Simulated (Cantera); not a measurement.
A Cantera script and its output.

```python
import numpy as np
import cantera as ct

gas = ct.Solution("gri30.yaml")
gas.TPX = 425, 80000, {'C2H6': 1, 'O2': 2.92, 'N2': 11}
flame = ct.FreeFlame(gas, width=0.047)
flame.set_refine_criteria(ratio=3, slope=0.08, curve=0.16)
flame.transport_model = "mixture-averaged"
flame.solve(loglevel=0, auto=True)
z, T = flame.grid, flame.T
thick = (T[-1] - T[0]) / np.gradient(T, z).max()
show = ['C2H6', 'O2', 'CO2', 'H2O', 'H', 'NO2']
print(f"laminar burning velocity  {flame.velocity[0] * 100:.3f} cm/s")
print(f"burnt temperature         {T[-1]:.1f} K")
print(f"thermal thickness         {thick * 1e3:.4f} mm")
print(f"grid points               {len(z)}")
z0 = z[flame.heat_release_rate.argmax()]
print(f"{'z/mm':>9s}{'T/K':>9s}{'u/(m/s)':>9s}" + "".join(f"{s:>11s}" for s in show))
rows = []
for k in (-3, -2, -1.5, -1, -0.5, -0.25, 0, 0.25, 0.5, 1, 2, 4, 8):
    zz = z0 + k * thick
    rows.append([k * thick, np.interp(zz, z, T), np.interp(zz, z, flame.velocity),
                 *(np.interp(zz, z, flame.X[gas.species_index(s)]) for s in show)])
    print(f"{rows[-1][0] * 1e3:9.3f}{rows[-1][1]:9.1f}{rows[-1][2]:9.3f}" + "".join(f"{x:11.3e}" for x in rows[-1][3:]))
```

Output:

```
laminar burning velocity  76.108 cm/s
burnt temperature         2256.8 K
thermal thickness         0.3988 mm
grid points               148
     z/mm      T/K  u/(m/s)       C2H6         O2        CO2        H2O          H        NO2
   -1.196    425.2    0.762  6.693e-02  1.954e-01  1.627e-07  2.946e-05  7.410e-16  2.754e-10
   -0.798    427.0    0.768  6.673e-02  1.947e-01  3.381e-06  3.215e-04  2.741e-13  4.854e-09
   -0.598    435.1    0.786  6.640e-02  1.934e-01  2.274e-05  1.430e-03  1.430e-11  2.876e-08
   -0.399    505.9    0.923  6.447e-02  1.865e-01  3.426e-04  9.606e-03  4.401e-08  2.846e-07
   -0.199    963.5    1.816  4.519e-02  1.443e-01  4.864e-03  5.307e-02  3.952e-05  6.444e-07
   -0.100   1401.2    2.711  1.920e-02  9.923e-02  1.240e-02  9.165e-02  5.507e-04  1.543e-07
    0.000   1787.3    3.529  1.332e-03  5.118e-02  2.457e-02  1.274e-01  3.850e-03  1.322e-08
    0.100   1957.3    3.874  6.378e-06  2.304e-02  3.820e-02  1.453e-01  8.383e-03  2.442e-09
    0.199   2002.7    3.951  7.505e-09  1.222e-02  4.925e-02  1.503e-01  1.089e-02  2.215e-09
    0.399   2035.2    3.993  7.555e-14  6.928e-03  6.058e-02  1.503e-01  1.182e-02  2.377e-09
    0.798   2072.0    4.049  2.128e-19  5.207e-03  6.585e-02  1.506e-01  1.069e-02  2.456e-09
    1.595   2118.1    4.127  9.692e-26  3.942e-03  6.736e-02  1.536e-01  8.525e-03  2.658e-09
    3.190   2168.9    4.212 -7.059e-28  2.583e-03  6.859e-02  1.574e-01  6.120e-03  2.986e-09
```

Detailed kinetics in Cantera: GRI-Mech 3.0 (53 species, 325 reactions). Burning velocities carry a grid error of a few per cent, more on coarse grids.
